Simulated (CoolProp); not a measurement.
CHF3 (R23) at 247.77 K and 0.36 MPa flows at 0.55 m/s in a round tube of 12.7 mm bore and 15 µm roughness, fully developed (64/Re and Nu = 3.66 if laminar; Colebrook and Gnielinski if turbulent). Each further row changes one setting.

Values from CoolProp's reference Helmholtz-energy equation of state, Penoncello 2003.

| case | Reynolds number | Darcy friction factor | pressure drop (Pa/m) | heat-transfer coefficient (W/(m² K)) | mass flow (kg/h) |
|---|---|---|---|---|---|
| as stated | 7260 | 0.0352 | 5.42 | … | 3.25 |
| velocity 1.1 m/s | 14500 | 0.0301 | … | 40.9 | … |
| diameter 25.4 mm | 14500 | 0.0291 | 2.24 | 19.7 | 13.0 |

**Question.** Some entries are withheld; supply them.

**Answer.** 
- as stated, heat-transfer coefficient (W/(m² K)): 22.3
- velocity 1.1 m/s, pressure drop (Pa/m): 18.6
- velocity 1.1 m/s, mass flow (kg/h): 6.49

Viscosity comes from a separate model (Shan 2000). Thermal conductivity comes from a separate model (Shan 2000).
